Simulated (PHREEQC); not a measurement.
Part of a PHREEQC output (ion-association model, wateq4f.dat) (species under 1e-09 mol/kgw left out):

```
Initial solution 1.

-----------------------------Solution composition------------------------------

	Elements           Molality       Moles

	B                 1.900e-04   1.900e-04
	K                 1.140e-03   1.140e-03
	Na                1.500e-02   1.500e-02
	P                 3.800e-04   3.800e-04

----------------------------Description of solution----------------------------

                                       pH  =  12.118      Charge balance
                                       pe  =   4.000
                        Activity of water  =   0.999
                 Ionic strength (mol/kgw)  =   1.691e-02
                       Mass of water (kg)  =   1.000e+00
                 Total alkalinity (eq/kg)  =   1.576e-02
                       Temperature (°C)  =  25.00
                  Electrical balance (eq)  =   8.332e-15
 Percent error, 100*(Cat-|An|)/(Cat+|An|)  =   0.00
                               Iterations  =  10
                                  Total H  = 1.110280e+02
                                  Total O  = 5.552330e+01

----------------------------Distribution of species----------------------------

                                               Log       Log       Log    mole V
   Species          Molality    Activity  Molality  Activity     Gamma  cm³/mol

   OH-             1.499e-02   1.313e-02    -1.824    -1.882    -0.058     (0)
   H2O             5.551e+01   9.995e-01     1.744    -0.000     0.000     18.07
B             1.900e-04
   H2BO3-          1.898e-04   1.653e-04    -3.722    -3.782    -0.060     (0)
   H3BO3           2.181e-07   2.190e-07    -6.661    -6.660     0.002     (0)
K             1.140e-03
   K+              1.140e-03   9.986e-04    -2.943    -3.001    -0.057     (0)
   KHPO4-          2.379e-07   2.101e-07    -6.624    -6.678    -0.054     (0)
Na            1.500e-02
   Na+             1.500e-02   1.320e-02    -1.824    -1.879    -0.055     (0)
   NaHPO4-         3.145e-06   2.778e-06    -5.502    -5.556    -0.054     (0)
P             3.800e-04
   PO4-3           1.981e-04   6.383e-05    -3.703    -4.195    -0.492     (0)
   HPO4-2          1.785e-04   1.079e-04    -3.748    -3.967    -0.219     (0)
   NaHPO4-         3.145e-06   2.778e-06    -5.502    -5.556    -0.054     (0)
   KHPO4-          2.379e-07   2.101e-07    -6.624    -6.678    -0.054     (0)
   H2PO4-          1.500e-09   1.325e-09    -8.824    -8.878    -0.054     (0)

------------------------------Saturation indices-------------------------------

  Phase               SI** log IAP   log K(298 K,   1 atm)

  H2(g)           -32.24    -35.39   -3.15  H2
  H2O(g)           -1.51     -0.00    1.51  H2O
  O2(g)           -18.72    -21.61   -2.89  O2

**For a gas, SI = log10(fugacity). Fugacity = pressure * phi / 1 atm.
  For ideal gases, phi = 1.
```

Question: What share of the P does its main species hold, and what mean charge does dissolved P carry?

Answer: PO4-3 holds 52 % of the P; over all its species the charge per P is -2.51.

No solid was allowed to form. H3PO4, which wateq4f.dat lacks, is added to it with the constant of phreeqc.dat. Rows of some solids may be left out of the saturation table. The pe isn't typed and stays at its default of 4, so the indices of metals, sulfur and redox gases mean little.
